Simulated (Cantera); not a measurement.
A closed system holds: 1 mol CHF₃, 1.5 mol HCl, 0.075 mol H₂, held at 2273.15 K and 1.00e-5 bar.

Cantera equilibrium calculation (NASA polynomials, part measured and part estimated; ideal gas, pure solids and liquids). Candidate condensed phases: C, C₆H₆, C₇H₈, C₈H₁₈; 118 gas species. Equilibrium is a limit: real reactors are often held back by kinetics, nucleation or transport.

Base state: HF 0.527, Cl 0.318, F 0.112, H 0.0363, HCl 0.00227, CF 0.00169, C₃ 0.00101, C 0.000538 (mole fractions); condensed: C(graphite).

### Question
What changes in the equilibrium state with this change: temperature from 2273.15 K to 2673.15 K?

### Answer
```
species             before    after
----------------  --------  -------
F                    0.112    0.319
H                   0.0363    0.274
Cl                   0.318    0.214
HF                   0.527    0.104
C                 0.000538   0.0521
C₃                 0.00101   0.0238
C₂                 8.95e-5  0.00670
C₅                 1.02e-6  1.64e-5
C₂H                5.78e-6  6.78e-5
C(graphite), mol     0.974        0
```

### Question
What changes in the equilibrium state with this change: temperature from 2273.15 K to 2573.15 K?

### Answer
| species | before | after |
|---|---|---|
| F | 0.112 | 0.269 |
| Cl | 0.318 | 0.236 |
| H | 0.0363 | 0.219 |
| HF | 0.527 | 0.198 |
| C | 0.000538 | 0.0278 |
| C₃ | 0.00101 | 0.0372 |
| C₄ | 2.31e-7 | 1.93e-5 |
| C₂ | 8.95e-5 | 0.00553 |
| C₅ | 1.02e-6 | 5.95e-5 |
| C₂H | 5.78e-6 | 0.000105 |
| CF | 0.00169 | 0.00685 |
| C(graphite), mol | 0.974 | 0 |
